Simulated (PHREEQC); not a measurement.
Part of a PHREEQC output (ion-association model, phreeqc.dat) (species under 1e-09 mol/kgw left out):

```
Initial solution 1.

-----------------------------Solution composition------------------------------

	Elements           Molality       Moles

	Ba                1.000e-02   1.000e-02

----------------------------Description of solution----------------------------

                                       pH  =  12.383      Charge balance
                                       pe  =   4.000
    Specific Conductance (µS/cm,  20°C)  = 3937
                        Density (g/cm³)  =   1.00011
                               Volume (L)  =   1.00160
                        Activity of water  =   0.999
                 Ionic strength (mol/kgw)  =   2.904e-02
                       Mass of water (kg)  =   1.000e+00
                 Total alkalinity (eq/kg)  =   2.000e-02
                       Temperature (°C)  =  20.00
                  Electrical balance (eq)  =  -1.530e-11
 Percent error, 100*(Cat-|An|)/(Cat+|An|)  =  -0.00
                               Iterations  =   6
                                  Total H  = 1.110324e+02
                                  Total O  = 5.552622e+01

----------------------------Distribution of species----------------------------

                                               Log       Log       Log    mole V
   Species          Molality    Activity  Molality  Activity     Gamma  cm³/mol

   OH-             1.952e-02   1.653e-02    -1.710    -1.782    -0.072     -4.17
   H2O             5.551e+01   9.995e-01     1.744    -0.000     0.000     18.05
Ba            1.000e-02
   Ba+2            9.520e-03   5.026e-03    -2.021    -2.299    -0.277    -12.65
   BaOH+           4.804e-04   4.114e-04    -3.318    -3.386    -0.067     (0)

------------------------------Saturation indices-------------------------------

  Phase               SI** log IAP   log K(293 K,   1 atm)

  H2(g)           -32.81    -35.89   -3.09  H2
  H2O(g)           -1.63     -0.00    1.63  H2O
  O2(g)           -19.38    -22.23   -2.85  O2

**For a gas, SI = log10(fugacity). Fugacity = pressure * phi / 1 atm.
  For ideal gases, phi = 1.
```

### Question
What share of the Ba does its main species hold, and what mean charge does dissolved Ba carry?

### Answer
Ba+2 holds 95 % of the Ba; over all its species the charge per Ba is 1.95.

Precipitation was switched off in this run. Complexes and solids missing from the database can't appear. Rows of some solids may be left out of the saturation table. The pe isn't typed and stays at its default of 4, so the indices of metals, sulfur and redox gases mean little.
